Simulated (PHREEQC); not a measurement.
Part of a PHREEQC output (ion-association model, phreeqc.dat) (species under 1e-09 mol/kgw left out):

```
Initial solution 1.

-----------------------------Solution composition------------------------------

	Elements           Molality       Moles

	Ca                4.500e-03   4.500e-03
	Cl                1.680e-01   1.680e-01
	Fe(3)             5.300e-02   5.300e-02
	Na                5.400e-01   5.400e-01
	S(6)              2.700e-01   2.700e-01

----------------------------Description of solution----------------------------

                                       pH  =   2.986      Charge balance
                                       pe  =   4.000
    Specific Conductance (µS/cm,  25°C)  = 36577
                        Density (g/cm³)  =   1.03740
                               Volume (L)  =   1.00977
                        Activity of water  =   0.985
                 Ionic strength (mol/kgw)  =   6.812e-01
                       Mass of water (kg)  =   1.000e+00
                 Total alkalinity (eq/kg)  =  -1.060e-01
                       Temperature (°C)  =  25.00
                  Electrical balance (eq)  =   2.446e-13
 Percent error, 100*(Cat-|An|)/(Cat+|An|)  =   0.00
                               Iterations  =  21
                                  Total H  = 1.110223e+02
                                  Total O  = 5.659117e+01

----------------------------Distribution of species----------------------------

                                               Log       Log       Log    mole V
   Species          Molality    Activity  Molality  Activity     Gamma  cm³/mol

   H+              1.367e-03   1.032e-03    -2.864    -2.986    -0.122      0.00
   H2O             5.551e+01   9.846e-01     1.744    -0.007     0.000     18.07
Ca            4.500e-03
   Ca+2            2.288e-03   5.714e-04    -2.641    -3.243    -0.602    -16.69
   CaSO4           2.189e-03   2.561e-03    -2.660    -2.592     0.068      7.50
   CaHSO4+         2.323e-05   1.737e-05    -4.634    -4.760    -0.126     (0)
Cl            1.680e-01
   Cl-             1.664e-01   1.049e-01    -0.779    -0.979    -0.201     18.79
   FeCl+2          1.217e-03   2.347e-04    -2.915    -3.629    -0.715     (0)
   FeCl2+          1.659e-04   1.100e-04    -3.780    -3.959    -0.179     (0)
   FeCl3           9.858e-07   1.153e-06    -6.006    -5.938     0.068     (0)
Fe(3)         5.300e-02
   FeSO4+          3.090e-02   2.048e-02    -1.510    -1.689    -0.179     (0)
   Fe(SO4)2-       1.510e-02   1.129e-02    -1.821    -1.947    -0.126     (0)
   FeOH+2          2.368e-03   4.566e-04    -2.626    -3.340    -0.715     (0)
   FeCl+2          1.217e-03   2.347e-04    -2.915    -3.629    -0.715     (0)
   Fe+3            9.356e-04   7.410e-05    -3.029    -4.130    -1.101     (0)
   Fe2(OH)2+4      5.905e-04   5.611e-06    -3.229    -5.251    -2.022     (0)
   Fe3(OH)4+5      2.443e-04   1.692e-07    -3.612    -6.772    -3.160     (0)
   Fe(OH)2+        2.138e-04   1.443e-04    -3.670    -3.841    -0.171     (0)
   FeHSO4+2        1.812e-04   5.657e-05    -3.742    -4.247    -0.506     (0)
   FeCl2+          1.659e-04   1.100e-04    -3.780    -3.959    -0.179     (0)
   FeCl3           9.858e-07   1.153e-06    -6.006    -5.938     0.068     (0)
   Fe(OH)3         1.517e-08   1.774e-08    -7.819    -7.751     0.068     (0)
Na            5.400e-01
   Na+             4.760e-01   3.417e-01    -0.322    -0.466    -0.144     -0.50
   NaSO4-          6.396e-02   4.316e-02    -1.194    -1.365    -0.171     21.25
S(6)          2.700e-01
   SO4-2           1.392e-01   2.520e-02    -0.856    -1.599    -0.742     17.51
   NaSO4-          6.396e-02   4.316e-02    -1.194    -1.365    -0.171     21.25
   FeSO4+          3.090e-02   2.048e-02    -1.510    -1.689    -0.179     (0)
   Fe(SO4)2-       1.510e-02   1.129e-02    -1.821    -1.947    -0.126     (0)
   HSO4-           3.382e-03   2.528e-03    -2.471    -2.597    -0.126     40.97
   CaSO4           2.189e-03   2.561e-03    -2.660    -2.592     0.068      7.50
   FeHSO4+2        1.812e-04   5.657e-05    -3.742    -4.247    -0.506     (0)
   CaHSO4+         2.323e-05   1.737e-05    -4.634    -4.760    -0.126     (0)

------------------------------Saturation indices-------------------------------

  Phase               SI** log IAP   log K(298 K,   1 atm)

  Fe(OH)3(a)       -0.08      4.81    4.89  Fe(OH)3
  Goethite          5.82      4.82   -1.00  FeOOH
  Gypsum           -0.27     -4.86   -4.58  CaSO4:2H2O
  H2(g)           -14.02    -17.12   -3.10  H2
  H2O(g)           -1.51     -0.01    1.50  H2O
  Halite           -3.02     -1.45    1.57  NaCl
  Hematite         13.65      9.64   -4.01  Fe2O3
  O2(g)           -55.26    -58.15   -2.89  O2

**For a gas, SI = log10(fugacity). Fugacity = pressure * phi / 1 atm.
  For ideal gases, phi = 1.
```

### Question
What share of the S does its main species hold, and what mean charge does dissolved S carry?

### Answer
SO4-2 holds 52 % of the S; over all its species the charge per S is -1.22.

Precipitation was switched off in this run. Examples of supersaturated solids here: Hematite (slow to form), Goethite (slow to form). Others may be too. Complexes and solids missing from the database can't appear. Rows of some solids may be left out of the saturation table. The pe isn't typed and stays at its default of 4, so the indices of metals, sulfur and redox gases mean little. The printed conductance leaves out ions that have no diffusion coefficient in the database.
